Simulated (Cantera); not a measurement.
Cantera with NASA thermochemical tables; ideal gases at 1 bar, condensed phases pure. Values are per mole of reaction as written; species without (g) are pure solids or liquids, kept so even where they would boil at 1 bar.

3 Si₂N₂O ⇌ O₃(g) + 6 Si(g) + 6 N(g), with ΔH° = 8520.4 kJ and ΔS° = 2029.1 J/K at 300 K.

Q: How far is the shortcut ΔG° ≈ ΔH°(300 K) − T·ΔS°(300 K) from the full temperature-dependent value at 498, 698, 898, 1098, 1298, 1498, 1698, 1898 K?

A: 
```tsv
T (K)	shortcut (kJ)	full (kJ)	difference (kJ)	difference in log10 K
498	7509.9	7506.8	3.2	-0.33
698	7104.1	7097.1	7.0	-0.52
898	6698.3	6689.2	9.1	-0.53
1098	6292.5	6283.2	9.3	-0.44
1298	5886.7	5879.1	7.5	-0.30
1498	5480.8	5477.1	3.8	-0.13
1698	5075.0	5076.9	-1.9	0.06
1898	4669.2	4678.4	-9.2	0.25
```
The shortcut ignores the heat-capacity change of the reaction.
